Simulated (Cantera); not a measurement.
Input: 1 mol TiCl₄, 1.2 mol H₂, a varied amount of N₂, at 0.00133 bar.

Cantera equilibrium calculation (NASA polynomials, part measured and part estimated; ideal gas, pure solids and liquids). Candidate condensed phases: NH₄Cl, Ti, TiCl₂, TiCl₃, TiCl₄, TiN; 17 gas species. The tables' values for TiCl₂ are old estimates. TiN: taken at fixed stoichiometry. Kinetics and transport are ignored.

Q: What condenses at these points (T in K, n(N₂) in mol): (2148, 15); (2148, 15); (2048, 75); (2098, 38); (2098, 8)?

A: 
```json
[
 {"T (K)": "2148", "n(N₂) in mol": "15", "condensed phases": "gas only", "Ti condensed (%)": "0.0"},
 {"T (K)": "2148", "n(N₂) in mol": "15", "condensed phases": "gas only", "Ti condensed (%)": "0.0"},
 {"T (K)": "2048", "n(N₂) in mol": "75", "condensed phases": "TiN", "Ti condensed (%)": "2.4"},
 {"T (K)": "2098", "n(N₂) in mol": "38", "condensed phases": "gas only", "Ti condensed (%)": "0.0"},
 {"T (K)": "2098", "n(N₂) in mol": "8", "condensed phases": "gas only", "Ti condensed (%)": "0.0"}
]
```
